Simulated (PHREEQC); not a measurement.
Predominance of Cd at 25 °C: total Cd 0.0001 mol/kgw, in an inert sodium salt; pH is set by adding NaOH or an inert acid, and the ionic strength runs from 0.10 to 0.49 mol/kgw over the map. No CO2 enters from the air. The second axis is log10 of total C(4) in mol/kgw; Cd is present as Cd, under 0.21 atm of O2. Only these solids could form: Cd(OH)2, Otavite.  Each point names the form that holds most of the Cd.

Equilibrium calculation in PHREEQC: ion-association model, wateq4f.dat.

Q: Which form predominates at each of these points? (1) pH 6.17, log total C(4) -4; (2) pH 6.17, log total C(4) -1; (3) pH 12, log total C(4) -5.5; (4) pH 2.83, log total C(4) -6.

A: (1) Cd+2; (2) Otavite (solid); (3) Cd(OH)2 (solid); (4) Cd+2.

Phases and species missing from the database can't appear, and slow reactions may keep a real system off this map.
